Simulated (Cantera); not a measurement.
Cantera run:

```python
import numpy as np
import cantera as ct

gas_names = """
    Fe H H2 H2S S SH S2 S8
""".split()
cond_names = """
    Fe(a) Fe(c) Fe(d) Fe(L) FeS(a) FeS(b) FeS(c) FeS(L) FeS2(s) S(cr1) S(cr2) S(L)
""".split()


# ... load() reads the species with a 1 bar reference pressure and builds the phases ...
atoms = {
    'FeS2': {'Fe': 1, 'S': 2},
    'H2': {'H': 2},
}
top_T = {'FeS2(s)': 1010}  # K; cautious upper limits of use, not melting points


# ... equilibrate(T, P, feed) seeds the gas with the atoms and calls Mixture.equilibrate('TP', solver="vcs", rtol=1e-11, max_steps=5000) ...
results = []
feed = {'FeS2': 1, 'H2': 1500}  # mol
for P in [10, 68, 460, 3200, 22000, 150000, 1000000]:
    for T in [800, 900, 1000, 1100, 1200, 1300, 1400, 1500, 1600, 1700, 1800, 1900, 2000, 2100]:
        mix = equilibrate(T, P, feed)
        results.append((T, P, feed, dict(zip(mix.species_names, mix.species_moles))))

for T, P, feed, n in results:
    print(f"{T:7g} {P:10.4g}  " + (" + ".join(c for c in cond_names if n.get(c, 0) > 1e-12) or "gas only"))
```

Result:

```
    800         10  FeS(c)
    900         10  FeS(c)
   1000         10  Fe(a) + FeS(c)
   1100         10  Fe(a)
   1200         10  Fe(c)
   1300         10  Fe(c)
   1400         10  Fe(c)
   1500         10  gas only
   1600         10  gas only
   1700         10  gas only
   1800         10  gas only
   1900         10  gas only
   2000         10  gas only
   2100         10  gas only
    800         68  FeS(c)
    900         68  FeS(c)
   1000         68  Fe(a) + FeS(c)
   1100         68  Fe(a)
   1200         68  Fe(c)
   1300         68  Fe(c)
   1400         68  Fe(c)
   1500         68  Fe(c)
   1600         68  gas only
   1700         68  gas only
   1800         68  gas only
   1900         68  gas only
   2000         68  gas only
   2100         68  gas only
    800        460  FeS(c)
    900        460  FeS(c)
   1000        460  Fe(a) + FeS(c)
   1100        460  Fe(a)
   1200        460  Fe(c)
   1300        460  Fe(c)
   1400        460  Fe(c)
   1500        460  Fe(c)
   1600        460  Fe(c)
   1700        460  gas only
   1800        460  gas only
   1900        460  gas only
   2000        460  gas only
   2100        460  gas only
    800       3200  FeS(c)
    900       3200  FeS(c)
   1000       3200  Fe(a) + FeS(c)
   1100       3200  Fe(a)
   1200       3200  Fe(c)
   1300       3200  Fe(c)
   1400       3200  Fe(c)
   1500       3200  Fe(c)
   1600       3200  Fe(c)
   1700       3200  Fe(d)
   1800       3200  gas only
   1900       3200  gas only
   2000       3200  gas only
   2100       3200  gas only
    800    2.2e+04  FeS(c)
    900    2.2e+04  FeS(c)
   1000    2.2e+04  Fe(a) + FeS(c)
   1100    2.2e+04  Fe(a)
   1200    2.2e+04  Fe(c)
   1300    2.2e+04  Fe(c)
   1400    2.2e+04  Fe(c)
   1500    2.2e+04  Fe(c)
   1600    2.2e+04  Fe(c)
   1700    2.2e+04  Fe(d)
   1800    2.2e+04  Fe(d)
   1900    2.2e+04  Fe(L)
   2000    2.2e+04  gas only
   2100    2.2e+04  gas only
    800    1.5e+05  FeS(c)
    900    1.5e+05  FeS(c)
   1000    1.5e+05  Fe(a) + FeS(c)
   1100    1.5e+05  Fe(a)
   1200    1.5e+05  Fe(c)
   1300    1.5e+05  Fe(c)
   1400    1.5e+05  Fe(c)
   1500    1.5e+05  Fe(c)
   1600    1.5e+05  Fe(c)
   1700    1.5e+05  Fe(d)
   1800    1.5e+05  Fe(d)
   1900    1.5e+05  Fe(L)
   2000    1.5e+05  Fe(L)
   2100    1.5e+05  gas only
    800      1e+06  FeS(c)
    900      1e+06  FeS(c)
   1000      1e+06  Fe(a) + FeS(c)
   1100      1e+06  Fe(a)
   1200      1e+06  Fe(c)
   1300      1e+06  Fe(c)
   1400      1e+06  Fe(c)
   1500      1e+06  Fe(c)
   1600      1e+06  Fe(c)
   1700      1e+06  Fe(d)
   1800      1e+06  Fe(d)
   1900      1e+06  Fe(L)
   2000      1e+06  Fe(L)
   2100      1e+06  Fe(L)
```

These are equilibrium values from Cantera (NASA tables, ideal gas, pure condensed phases), not measurements of a reactor. FeS: taken at fixed stoichiometry.
